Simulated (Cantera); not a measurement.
An adiabatic, constant-volume homogeneous reactor starts with C2H4 : O2 : N2 = 1 : 2.14 : 8.06 (molar parts), equivalence ratio 1.4, at 1375 K and 5.00 bar. Integrator tolerance rtol = 1e-08.

Detailed kinetics in Cantera: GRI-Mech 3.0 (53 species, 325 reactions). GRI-Mech 3.0 was tuned for natural gas; its chemistry of ethylene as a main component is partial and can be far from experiment. Above 3000 K some thermodynamic fits are extrapolated.

Q: What does this change do: pressure from 5.00 bar to 1.10 bar?

A: 
| quantity | before | after |
|---|---|---|
| time of steepest temperature rise | 22.8 µs | 53.0 µs |
| temperature at 0.200 s | 3193 K | 3045 K |
| equilibrium temperature | 3193 K | 3045 K |
| x(C2H4) at 0.200 s | <1e-12 (gas-phase equilibrium <1e-12) | <1e-12 (gas-phase equilibrium <1e-12) |
| x(O2) at 0.200 s | 0.00401 (gas-phase equilibrium 0.00401) | 0.00595 (gas-phase equilibrium 0.00595) |
| x(CO) at 0.200 s | 0.119 (gas-phase equilibrium 0.119) | 0.121 (gas-phase equilibrium 0.121) |
| x(H2O) at 0.200 s | 0.107 (gas-phase equilibrium 0.107) | 0.0987 (gas-phase equilibrium 0.0987) |
| x(H) at 0.200 s | 0.0153 (gas-phase equilibrium 0.0153) | 0.0223 (gas-phase equilibrium 0.0223) |
| x(HCO) at 0.200 s | 1.48e-6 (gas-phase equilibrium 1.48e-6) | 5.35e-7 (gas-phase equilibrium 5.35e-7) |

Q: What does this change do: N2 8.06 to 5.4 parts?

A: 
```tsv
quantity	before	after
time of steepest temperature rise	22.8 µs	20.3 µs
temperature at 0.200 s	3193 K	3380 K
equilibrium temperature	3193 K	3380 K
x(C2H4) at 0.200 s	<1e-12 (gas-phase equilibrium <1e-12)	<1e-12 (gas-phase equilibrium <1e-12)
x(O2) at 0.200 s	0.00401 (gas-phase equilibrium 0.00401)	0.00763 (gas-phase equilibrium 0.00763)
x(CO) at 0.200 s	0.119 (gas-phase equilibrium 0.119)	0.157 (gas-phase equilibrium 0.157)
x(H2O) at 0.200 s	0.107 (gas-phase equilibrium 0.107)	0.123 (gas-phase equilibrium 0.123)
x(H) at 0.200 s	0.0153 (gas-phase equilibrium 0.0153)	0.0272 (gas-phase equilibrium 0.0272)
x(HCO) at 0.200 s	1.48e-6 (gas-phase equilibrium 1.48e-6)	3.27e-6 (gas-phase equilibrium 3.27e-6)
```
